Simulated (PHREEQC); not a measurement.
Solution (35 °C): 0.032 mol/kgw BaCl2, 0.00026 mol/kgw Na2SO4 and 3e-05 mol/kgw KCl. Closed to the air; pH follows from the charge balance.

Model: ion-association model, phreeqc.dat, run in PHREEQC.

Q: The ionic strength comes out as 0.0961 mol/kgw. What activity coefficients do K+, Ba+2, Cl-, SO4-2, Na+ get?

A: K+ 0.76, Ba+2 0.36, Cl- 0.77, SO4-2 0.37, Na+ 0.78.

Precipitation was switched off in this run. The solution is supersaturated, for example in Barite, so a real one may precipitate; this is no full list.
